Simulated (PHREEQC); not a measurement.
PHREEQC input (Pitzer model, pitzer.dat):

```
SOLUTION 1
  temp 25
  units mmol/kgw
  pH 7 charge
  Br 0.27
  Cl 6.6098
  Na 0.0098
  Mg 3.3
END
```

Output (species under 1e-10 mol/kgw left out):

```
Initial solution 1.

-----------------------------Solution composition------------------------------

	Elements           Molality       Moles

	Br                2.700e-04   2.700e-04
	Cl                6.610e-03   6.610e-03
	Mg                3.300e-03   3.300e-03
	Na                9.800e-06   9.800e-06

----------------------------Description of solution----------------------------

                                       pH  =   3.613      Charge balance
                                       pe  =   4.000
    Specific Conductance (µS/cm,  25°C)  = 879
                        Density (g/cm³)  =   0.99732
                               Volume (L)  =   1.00302
                        Activity of water  =   1.000
                 Ionic strength (mol/kgw)  =   1.018e-02
                       Mass of water (kg)  =   1.000e+00
                 Total alkalinity (eq/kg)  =  -2.700e-04
                       Temperature (°C)  =  25.00
                  Electrical balance (eq)  =   8.988e-15
 Percent error, 100*(Cat-|An|)/(Cat+|An|)  =   0.00
                               Iterations  =  10
                         Gamma iterations  =   2
                      Osmotic coefficient  =   0.93888
                         Density of water  =   0.99704
                                  Total H  = 1.110127e+02
                                  Total O  = 5.550622e+01

----------------------------Distribution of species----------------------------

                                                    MacInnes  MacInnes
                                MacInnes       Log       Log       Log    mole V
   Species          Molality    Activity  Molality  Activity     Gamma  cm³/mol

   H+              2.700e-04   2.436e-04    -3.569    -3.613    -0.045      0.00
   H2O             5.551e+01   9.998e-01     1.744    -0.000     0.000     18.07
Br            2.700e-04
   Br-             2.700e-04   2.434e-04    -3.569    -3.614    -0.045     24.73
Cl            6.610e-03
   Cl-             6.610e-03   5.950e-03    -2.180    -2.225    -0.046     18.14
Mg            3.300e-03
   Mg+2            3.300e-03   2.209e-03    -2.481    -2.656    -0.174    -21.61
Na            9.800e-06
   Na+             9.800e-06   8.826e-06    -5.009    -5.054    -0.045     -1.38

------------------------------Saturation indices-------------------------------

  Phase               SI** log IAP   log K(298 K,   1 atm)

  Bischofite      -11.70     -7.11    4.59  MgCl2:6H2O
  Brucite         -12.54    -23.42  -10.88  Mg(OH)2
  H2O(g)           -1.50     -0.00    1.50  H2O
  Halite           -8.86     -7.28    1.58  NaCl
  MgCl2_2H2O      -21.66     -7.11   14.56  MgCl2:2H2O
  MgCl2_4H2O      -14.09     -7.11    6.98  MgCl2:4H2O

**For a gas, SI = log10(fugacity). Fugacity = pressure * phi / 1 atm.
  For ideal gases, phi = 1.
```

Precipitation was switched off in this run. Rows of some solids may be left out of the saturation table. The pe isn't typed and stays at its default of 4, so the indices of metals, sulfur and redox gases mean little.
